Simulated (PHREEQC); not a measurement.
Synthetic water in mmol/kgw, 25 °C, pH 3.44, pe 12.5:

```
constituent  mmol/kgw
-----------  --------
Na               29.7
K                10.3
Ca               47.7
Mg               11.6
Cl               61.5
S(6)             73.2
Al               19.3
Cu(2)            1.43
Fe(3)           0.384
N(5)             1.64
```

Valence states are taken as typed.

The numbers come from PHREEQC with the ion-association model, wateq4f.dat.

Q: Give the saturation index SI = log(IAP/K) of Basaluminite (Al4(OH)10SO4), Goethite (FeOOH), Halite (NaCl), Jarosite-K (KFe3(SO4)2(OH)6), Chalcanthite (CuSO4:5H2O), Epsomite (MgSO4:7H2O), before anything precipitates. Which could form?

A: Basaluminite -4.20; Goethite +5.51; Halite -4.62; Jarosite-K +6.10; Chalcanthite -2.98; Epsomite -2.56. Supersaturated: Goethite, Jarosite-K. (pH 3.44.)

A positive SI says that a solid can form, not how fast.
